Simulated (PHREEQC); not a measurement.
## Sulfide liquor

Solution (25 °C): 0.0055 mol/kgw NaHS, 0.00065 mol/kgw NaOH and 0.021 mol/kgw NaAsO2. Closed to the air; pH follows from the charge balance.

All values are PHREEQC results (ion-association model, wateq4f.dat), not measurements.

This is a speciation only: nothing precipitates in the calculation.

Problem. What pH does the model give?

Solution. pH 11.47.

Problem. In which forms is As present?

Solution. H2AsO3- 93 %, AsS(OH)(HS)- 7.0 % of the As.

Complexes and solids missing from the database can't appear. The polysulfide entries of wateq4f.dat were taken out for this run.
